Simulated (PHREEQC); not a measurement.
Model water analysis in mmol/kgw, 5 °C, pH 5.73, pe 9.7: Na 0.0023; K 0.00831; Ca 0.0101; Mg 0.00265; Cl 0.00449; S(6) 0.00414; Alkalinity (meq/kgw) 0.0241; Ba 5.2e-06.

Valence states are taken as typed.

All values are PHREEQC results (ion-association model, wateq4f.dat), not measurements.

| quantity | before | after |
|---|---|---|
| CO2 (mol/kgw) | 0.000158 | 0.000104 |
| HCO3- (mol/kgw) | 2.60e-5 | 2.58e-5 |
| CaSO4 (mol/kgw) | 6.37e-9 | 1.18e-8 |
| CaHCO3+ (mol/kgw) | 2.02e-9 | 4.72e-9 |
| MgSO4 (mol/kgw) | 1.38e-9 | 7.80e-9 |
| MgHCO3+ (mol/kgw) | 7.45e-10 | 1.25e-9 |
| SI of Barite (BaSO4) | -3.34 | -4.17 |
| SI of Gypsum (CaSO4:2H2O) | -5.81 | -5.67 |

Question: Name the change that produced these shifts.
(A) all concentrations times 4 at the same typed pH
(B) K from 0.00831 to 0.0166 mmol/kgw
(C) Ba from 5.2e-06 to 1.56e-05 mmol/kgw
(D) temperature from 5 to 80 °C at the same typed pH

Answer: D, temperature from 5 to 80 °C at the same typed pH

Precipitation was switched off in this run. Constants without temperature data keep their 25 °C values here.
